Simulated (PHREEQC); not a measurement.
Part of a PHREEQC output (ion-association model, wateq4f.dat) (species under 1e-09 mol/kgw left out):

```
Initial solution 1.

-----------------------------Solution composition------------------------------

	Elements           Molality       Moles

	F                 9.800e-01   9.800e-01
	N(-3)             8.000e-02   8.000e-02
	S(6)              5.300e-04   5.300e-04

----------------------------Description of solution----------------------------

                                       pH  =   2.149      Charge balance
                                       pe  =   4.000
                        Activity of water  =   0.987
                 Ionic strength (mol/kgw)  =   8.874e-02
                       Mass of water (kg)  =   1.000e+00
                 Total alkalinity (eq/kg)  =  -9.011e-01
                       Temperature (°C)  =  25.00
                  Electrical balance (eq)  =   1.452e-10
 Percent error, 100*(Cat-|An|)/(Cat+|An|)  =   0.00
                               Iterations  =   9
                                  Total H  = 1.122335e+02
                                  Total O  = 5.550834e+01

----------------------------Distribution of species----------------------------

                                               Log       Log       Log    mole V
   Species          Molality    Activity  Molality  Activity     Gamma  cm³/mol

   H+              8.555e-03   7.103e-03    -2.068    -2.149    -0.081      0.00
   H2O             5.551e+01   9.871e-01     1.744    -0.006     0.000     18.07
F             9.800e-01
   HF              3.153e-01   3.218e-01    -0.501    -0.492     0.009     (0)
   H2F2            2.644e-01   2.698e-01    -0.578    -0.569     0.009     (0)
   HF2-            4.840e-02   3.730e-02    -1.315    -1.428    -0.113     (0)
   F-              3.920e-02   3.021e-02    -1.407    -1.520    -0.113     (0)
N(-3)         8.000e-02
   NH4+            7.988e-02   6.294e-02    -1.098    -1.201    -0.103     (0)
   NH4SO4-         1.212e-04   9.580e-05    -3.917    -4.019    -0.102     (0)
   NH3             5.050e-09   5.050e-09    -8.297    -8.297     0.000     (0)
S(6)          5.300e-04
   SO4-2           3.048e-04   1.181e-04    -3.516    -3.928    -0.412     (0)
   NH4SO4-         1.212e-04   9.580e-05    -3.917    -4.019    -0.102     (0)
   HSO4-           1.040e-04   8.159e-05    -3.983    -4.088    -0.105     (0)

------------------------------Saturation indices-------------------------------

  Phase               SI** log IAP   log K(298 K,   1 atm)

  H2(g)           -12.30    -15.45   -3.15  H2
  H2O(g)           -1.52     -0.01    1.51  H2O
  NH3(g)          -10.07     -8.30    1.77  NH3
  O2(g)           -58.60    -61.50   -2.89  O2

**For a gas, SI = log10(fugacity). Fugacity = pressure * phi / 1 atm.
  For ideal gases, phi = 1.
```

Problem. What share of the F does its main species hold, and what mean charge does dissolved F carry?

Solution. H2F2 holds 54 % of the F; over all its species the charge per F is -0.09.

This is a speciation only: nothing precipitates in the calculation. wateq4f.dat counts part of the HF as a dimer, H2F2, which phreeqc.dat doesn't know; its constant is uncertain. Rows of some solids may be left out of the saturation table. The pe isn't typed and stays at its default of 4, so the indices of metals, sulfur and redox gases mean little.
